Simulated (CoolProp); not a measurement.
The fluid at 410.54 K and 1.44 MPa expands adiabatically to 0.107 MPa with isentropic efficiency 1. The same conditions are run with several fluids, on thermodynamics alone (safety and materials aside).

Model: reference Helmholtz-energy equation of state of each fluid (dimethyl ether: Wu 2011; CHF3 (R23): Penoncello 2003; sulfur dioxide: Gao 2016; cis-2-butene: Lemmon 2005; C2F6 (R116): Lemmon 2006), in CoolProp.

```tsv
fluid	work (kJ/kg)	final temperature (K)	final phase	final density (kg/m³)
dimethyl ether	158	299.9	gas	(withheld)
CHF3 (R23)	(withheld)	(withheld)	gas	3.33
sulfur dioxide	(withheld)	(withheld)	two-phase, vapour fraction 0.952	3.37
cis-2-butene	(withheld)	317.2	gas	2.34
C2F6 (R116)	(withheld)	340.4	gas	5.25
```

Task: Fill in the missing entries.

Result: 
- dimethyl ether, final density (kg/m³): 2.02
- CHF3 (R23), work (kJ/kg): 103
- CHF3 (R23), final temperature (K): 273.8
- sulfur dioxide, work (kJ/kg): 102
- sulfur dioxide, final temperature (K): 264.4
- cis-2-butene, work (kJ/kg): 129
- C2F6 (R116), work (kJ/kg): 57.4
